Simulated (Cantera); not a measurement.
What does this Cantera script print?

```python
import numpy as np
import cantera as ct

gas_names = """
    C CCL CCL2 CCL3 CCL4 CH CHCL CHCL3 CH2 CH2CL2 CH3 CH3CL CH4 C2 C2CL2 C2CL4 C2CL6 C2H C2HCL
    C2H2,acetylene C2H2,vinylidene C2H3,vinyl C2H4 C2H5 C2H6 C3 C3H3,propargyl C3H4,allene C3H4,propyne
    C3H4,cyclo- C3H5,allyl C3H6,propylene C3H6,cyclo- C3H7,n-propyl C3H7,i-propyl C3H8 C4 C4H2
    C4H4,1,3-cyclo- C4H6,butadiene C4H6,2-butyne C4H6,cyclo- C4H8,1-butene C4H8,cis2-buten
    C4H8,tr2-butene C4H8,isobutene C4H8,cyclo- C4H9,n-butyl C4H9,i-butyl C4H9,s-butyl C4H9,t-butyl
    C4H10,isobutane C4H10,n-butane C5 C5H6,1,3cyclo- C5H8,cyclo- C5H10,1-pentene C5H10,cyclo-
    C5H11,pentyl C5H11,t-pentyl C5H12,n-pentane C5H12,i-pentane CH3C(CH3)2CH3 C6H2 C6H5,phenyl C6H6
    C6H10,cyclo- C6H12,1-hexene C6H12,cyclo- C6H13,n-hexyl C7H7,benzyl C7H8 C7H14,1-heptene
    C7H15,n-heptyl C7H16,n-heptane C8H8,styrene C8H10,ethylbenz C8H16,1-octene C8H17,n-octyl
    C8H18,isooctane C8H18,n-octane C9H19,n-nonyl C10H8,naphthale C10H21,n-decyl C12H9,o-bipheny
    C12H10,bipheny CL CL2 H HCL H2 Si SiC SiC2 SiC4H12 SiCL SiCL2 SiCL3 SiCL4 SiH SiHCL3 SiH2 SiH2CL2
    SiH3 SiH3CL SiH4 Si2 Si2C Si3
""".split()
cond_names = """
    C(gr) C6H6(L) C7H8(L) C8H18(L),n-octa Si(cr) Si(L) SiC(b)
""".split()


def load(file, names, dense=False):
    # The tables refer to 1 bar. Condensed volumes are neglected.
    table = {s.name: s for s in ct.Species.list_from_file(file)}
    out = []
    for n in names:
        d = dict(table[n].input_data)
        d["thermo"] = dict(d["thermo"], **{"reference-pressure": 1e5})
        if dense:
            d["equation-of-state"] = {"model": "constant-volume", "density": "1e6 g/cm^3"}
        out.append(ct.Species.from_dict(d))
    return out


gas = ct.Solution(thermo="ideal-gas", species=load("nasa_gas.yaml", gas_names))
cond = {s.name: ct.Solution(thermo="fixed-stoichiometry", species=[s], name=s.name)
        for s in load("nasa_condensed.yaml", cond_names, dense=True)}
atoms = {
    'CH3SiCl3': {'C': 1, 'H': 3, 'Si': 1, 'CL': 3},
    'CH4': {'C': 1, 'H': 4},
    'H2': {'H': 2},
}
top_T = {'C(gr)': 4500, 'SiC(b)': 3050}  # K; cautious upper limits of use, not melting points


def equilibrate(T, P, feed):
    n = {}
    for name, mol in feed.items():
        for a, k in atoms[name].items():
            n[a] = n.get(a, 0.0) + k * mol
    gas.TPX = T, P, n
    mass = sum(n.values()) * gas.mean_molecular_weight
    gas.equilibrate("TP")
    valid = [c for c in cond.values() if c.min_temp <= T <= top_T.get(c.name, c.max_temp)]
    mix = ct.Mixture([(gas, mass / gas.mean_molecular_weight)] + [(c, 0.0) for c in valid])
    mix.T, mix.P = T, P
    mix.equilibrate("TP", solver="gibbs", rtol=1e-10, max_steps=50000)
    return mix


results = []
T = 2325  # K
P = 100000  # Pa
for m in [8.2, 9.9, 12, 15, 18, 21, 26, 32, 38]:
    feed = {'CH3SiCl3': 1, 'CH4': 0.17, 'H2': m}  # mol
    mix = equilibrate(T, P, feed)
    results.append((T, P, feed, dict(zip(mix.species_names, mix.species_moles))))

top = {s: max(r[3][s] / sum(r[3][g] for g in gas_names) for r in results) for s in gas_names}
cols = sorted((s for s in top if top[s] > 1e-05), key=lambda s: -top[s])[:9]
seen = [c for c in cond_names if any(r[3].get(c, 0) > 1e-12 for r in results)]
print("log10 of partial pressures in bar; condensed amounts in mol")
print(f"{'n(H2)':>10s}" + "".join(f"{s[:9]:>10s}" for s in cols + seen))
for T, P, feed, n in results:
    ng = sum(n[g] for g in gas_names)
    print(f"{feed['H2']:10.4g}" + "".join(f"{np.log10(max(n[s] / ng * P / 1e5, 1e-99)):10.3f}" for s in cols)
          + "".join(f"{n.get(c, 0):10.4g}" for c in seen))
```

It prints:

```
log10 of partial pressures in bar; condensed amounts in mol
     n(H2)        H2       HCL     SiCL2         H C2H2,acet        CL     SiCL3      SiCL        Si     C(gr)    SiC(b)
       8.2    -0.127    -0.657    -1.765    -2.022    -2.438    -2.695    -3.421    -3.454    -3.748    0.2944    0.7877
       9.9    -0.111    -0.707    -1.883    -2.014    -2.422    -2.754    -3.597    -3.513    -3.748    0.2522    0.8132
        12    -0.096    -0.763    -2.009    -2.007    -2.407    -2.817    -3.787    -3.577    -3.748    0.2079    0.8366
        15    -0.081    -0.832    -2.163    -1.999    -2.392    -2.894    -4.018    -3.653    -3.748     0.154    0.8606
        18    -0.070    -0.892    -2.294    -1.994    -2.381    -2.960    -4.214    -3.719    -3.748    0.1072    0.8775
        21    -0.062    -0.945    -2.407    -1.990    -2.373    -3.016    -4.384    -3.776    -3.748   0.06468      0.89
        26    -0.053    -1.021    -2.569    -1.985    -2.363    -3.097    -4.626    -3.856    -3.748 6.286e-07    0.9046
        32    -0.044    -1.100    -2.687    -1.981    -2.450    -3.180    -4.828    -3.892    -3.701         0    0.9073
        38    -0.038    -1.166    -2.788    -1.978    -2.521    -3.249    -4.998    -3.923    -3.662         0    0.9083
```

Equilibrium computed with Cantera from the NASA thermochemical tables; the gas is ideal and each condensed phase is pure. The feed counts by its element totals alone. The tables' values for SiCl3, SiCl are old estimates; treat these amounts as uncertain. Gases not in the tables: Si2H6 and higher silanes.
